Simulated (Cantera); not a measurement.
Predominance diagram of Ti at 675 K against the partial pressures of N₂ and Cl₂ (log10, bar). Standard-state values (1 bar) from the NASA 1993 polynomials, evaluated with Cantera. Candidates: Ti(α), TiCl₂(s), TiCl₃(s), TiCl₄(l), TiN(s). Only these pure phases compete in this equilibrium. The tables' values for TiCl₂ are old estimates. TiN: taken at fixed stoichiometry. Not in the tables: Ti₂N.

```
log p(Cl₂) \ log p(N₂)
        columns: -28, -26.5, -25.1, -23.6, -22.1, -20.6, -19.2, -17.7, -16.2, -14.7, -13.3, -11.8, -10.3, -8.8, -7.4, -5.9, -4.4, -2.9, -1.5, 0
      1  A A A A A A A A A A A A A A A A A A A A
   -5.1  A A A A A A A A A A A A A A A A A A A A
  -11.2  A A A A A A A A A A A A A A A A A A A A
  -17.3  B B B B B B B B B B B B B B B B C C C C
  -23.4  B B B C C C C C C C C C C C C C C C C C
  -29.5  C C C C C C C C C C C C C C C C C C C C
  -35.6  C C C C C C C C C C C C C C C C C C C C
  -41.7  C C C C C C C C C C C C C C C C C C C C
  -47.8  C C C C C C C C C C C C C C C C C C C C
  -53.9  C C C C C C C C C C C C C C C C C C C C
    -60  C C C C C C C C C C C C C C C C C C C C
```

A: out of reach (another gas would pass 10 bar, or a non-metal would condense); B: TiCl₃(s); C: TiN(s).
